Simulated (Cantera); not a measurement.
An adiabatic, constant-volume homogeneous reactor starts with 5.42 % C2H4, 19.8 % O2, 74.8 % N2, equivalence ratio 0.82, at 1548 K and 16.0 bar.

Model: GRI-Mech 3.0 (53 species, 325 reactions), integrated in Cantera. GRI-Mech 3.0 was tuned for natural gas; its chemistry of ethylene as a main component is partial and can be far from experiment. The pressure lies above the range GRI-Mech 3.0 was tuned for (to about 10 atm). Above 3000 K some thermodynamic fits are extrapolated.

Q: Predict: time of steepest temperature rise; temperature at 6.00 s; equilibrium temperature; x(O2) at 6.00 s; x(NO2) at 6.00 s.

A: 
```json
{
  "time_of_steepest_temperature_rise": "3.38 µs",
  "temperature at 6.00 s": "3165 K",
  "equilibrium_temperature": "3165 K",
  "x(O2) at 6.00 s": "0.0370 (gas-phase equilibrium 0.0370)",
  "x(NO2) at 6.00 s": "2.92e-5 (gas-phase equilibrium 2.92e-5)"
}
```
